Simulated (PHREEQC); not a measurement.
Reverse-osmosis permeate (model solution)

Synthetic water in mmol/kgw, 20 °C, pH 6.1, pe 1:

| constituent | mmol/kgw |
|---|---|
| Na | 0.307 |
| K | 0.00368 |
| Ca | 0.0198 |
| Mg | 0.0591 |
| Cl | 0.238 |
| S(6) | 0.105 |
| Alkalinity (meq/kgw) | 0.0322 |
| Ba | 0.00161 |
| Br | 0.000581 |
| B | 0.00317 |
| Li | 6.24e-05 |
| Sr | 0.000177 |
| Zn | 0.00195 |

Valence states are taken as typed.

Model: ion-association model, phreeqc.dat, run in PHREEQC.

Each row changes one thing in this solution. Precipitation was switched off in this run.

| case | CO2 (mol/kgw) | Ba+2 (mol/kgw) | MgSO4 (mol/kgw) | CaSO4 (mol/kgw) | NaSO4- (mol/kgw) | BaSO4 (mol/kgw) | SI of Celestite (SrSO4) | SI of Gypsum (CaSO4:2H2O) |
|---|---|---|---|---|---|---|---|---|
| as made | 6.13e-5 | 1.55e-6 | 9.83e-7 | 2.75e-7 | 1.37e-7 | 6.37e-8 | -4.21 | -4.21 |
| Ba from 0.00161 to 0.000805 mmol/kgw | 6.13e-5 | 7.73e-7 | 9.84e-7 | 2.75e-7 | 1.37e-7 | 3.18e-8 | -4.21 | -4.21 |
| pH from 6.1 to 5.6 at the same alkalinity | 0.000204 | 1.55e-6 | 9.83e-7 | 2.75e-7 | 1.37e-7 | 6.36e-8 | -4.21 | -4.21 |
| S(6) from 0.105 to 0.315 mmol/kgw | 6.09e-5 | 1.44e-6 | 2.70e-6 | 7.58e-7 | 4.00e-7 | 1.68e-7 | -3.77 | -3.77 |

Complexes and solids missing from the database can't appear. Some of these states are supersaturated (in Barite, for instance).
